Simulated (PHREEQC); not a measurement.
Part of a PHREEQC output (ion-association model, phreeqc.dat) (species under 1e-09 mol/kgw left out):

```
Initial solution 1.

-----------------------------Solution composition------------------------------

	Elements           Molality       Moles

	F                 1.700e-01   1.700e-01
	K                 3.100e-03   3.100e-03
	P                 3.100e-03   3.100e-03
	Tma               3.500e-05   3.500e-05

----------------------------Description of solution----------------------------

                                       pH  =   1.926      Charge balance
                                       pe  =   4.000
    Specific Conductance (µS/cm,  25°C)  = 4961
                        Density (g/cm³)  =   0.99873
                               Volume (L)  =   1.00510
                        Activity of water  =   0.997
                 Ionic strength (mol/kgw)  =   1.635e-02
                       Mass of water (kg)  =   1.000e+00
                 Total alkalinity (eq/kg)  =  -1.700e-01
                       Temperature (°C)  =  25.00
                  Electrical balance (eq)  =  -4.376e-14
 Percent error, 100*(Cat-|An|)/(Cat+|An|)  =  -0.00
                               Iterations  =  10
                                  Total H  = 1.111886e+02
                                  Total O  = 5.551862e+01

----------------------------Distribution of species----------------------------

                                               Log       Log       Log    mole V
   Species          Molality    Activity  Molality  Activity     Gamma  cm³/mol

   H+              1.322e-02   1.185e-02    -1.879    -1.926    -0.047      0.00
   H2O             5.551e+01   9.969e-01     1.744    -0.001     0.000     18.07
F             1.700e-01
   HF              1.494e-01   1.500e-01    -0.826    -0.824     0.002     12.50
   F-              9.617e-03   8.436e-03    -2.017    -2.074    -0.057     -1.22
   HF2-            5.514e-03   4.854e-03    -2.259    -2.314    -0.055     22.15
K             3.100e-03
   K+              3.100e-03   2.721e-03    -2.509    -2.565    -0.057      9.09
P             3.100e-03
   H3PO4           1.879e-03   1.886e-03    -2.726    -2.725     0.002     47.41
   H2PO4-          1.221e-03   1.081e-03    -2.913    -2.966    -0.053     33.32
   HPO4-2          9.300e-09   5.661e-09    -8.032    -8.247    -0.216      7.07
Tma           3.500e-05
   Tma+            3.500e-05   3.078e-05    -4.456    -4.512    -0.056     (0)

------------------------------Saturation indices-------------------------------

  Phase               SI** log IAP   log K(298 K,   1 atm)

  H2(g)           -11.90    -15.00   -3.10  H2
  H2O(g)           -1.50     -0.00    1.50  H2O
  O2(g)           -59.49    -62.38   -2.89  O2

**For a gas, SI = log10(fugacity). Fugacity = pressure * phi / 1 atm.
  For ideal gases, phi = 1.
```

What share of the P does its main species hold, and what mean charge does dissolved P carry?

H3PO4 holds 61 % of the P; over all its species the charge per P is -0.39.

Precipitation was switched off in this run. (CH3)4N+ isn't in the database: it is added as a free cation with an ion size of 4 Å. Rows of some solids may be left out of the saturation table. The pe isn't typed and stays at its default of 4, so the indices of metals, sulfur and redox gases mean little. The printed conductance leaves out ions that have no diffusion coefficient in the database.
